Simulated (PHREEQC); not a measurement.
PHREEQC input (ion-association model, phreeqc.dat):

```
SOLUTION 1
  temp 24
  units mmol/kgw
  pH 7 charge
  P 19
END
```

Output (species under 1e-10 mol/kgw left out):

```
Initial solution 1.

-----------------------------Solution composition------------------------------

	Elements           Molality       Moles

	P                 1.900e-02   1.900e-02

----------------------------Description of solution----------------------------

                                       pH  =   2.081      Charge balance
                                       pe  =   4.000
    Specific Conductance (µS/cm,  24°C)  = 3157
                        Density (g/cm³)  =   0.99838
                               Volume (L)  =   1.00348
                        Activity of water  =   1.000
                 Ionic strength (mol/kgw)  =   9.064e-03
                       Mass of water (kg)  =   1.000e+00
                 Total alkalinity (eq/kg)  =  -1.900e-02
                       Temperature (°C)  =  24.00
                  Electrical balance (eq)  =   3.545e-16
 Percent error, 100*(Cat-|An|)/(Cat+|An|)  =   0.00
                               Iterations  =   9
                                  Total H  = 1.110694e+02
                                  Total O  = 5.558222e+01

----------------------------Distribution of species----------------------------

                                               Log       Log       Log    mole V
   Species          Molality    Activity  Molality  Activity     Gamma  cm³/mol

   H+              9.064e-03   8.308e-03    -2.043    -2.081    -0.038      0.00
   H2O             5.551e+01   9.995e-01     1.744    -0.000     0.000     18.06
P             1.900e-02
   H3PO4           9.936e-03   9.957e-03    -2.003    -2.002     0.001     47.35
   H2PO4-          9.064e-03   8.238e-03    -2.043    -2.084    -0.041     33.30
   HPO4-2          9.007e-08   6.122e-08    -7.045    -7.213    -0.168      6.98

------------------------------Saturation indices-------------------------------

  Phase               SI** log IAP   log K(297 K,   1 atm)

  H2(g)           -12.21    -15.31   -3.10  H2
  H2O(g)           -1.53     -0.00    1.53  H2O
  O2(g)           -59.21    -62.09   -2.89  O2

**For a gas, SI = log10(fugacity). Fugacity = pressure * phi / 1 atm.
  For ideal gases, phi = 1.
```

This is a speciation only: nothing precipitates in the calculation. Rows of some solids may be left out of the saturation table. The pe isn't typed and stays at its default of 4, so the indices of metals, sulfur and redox gases mean little.
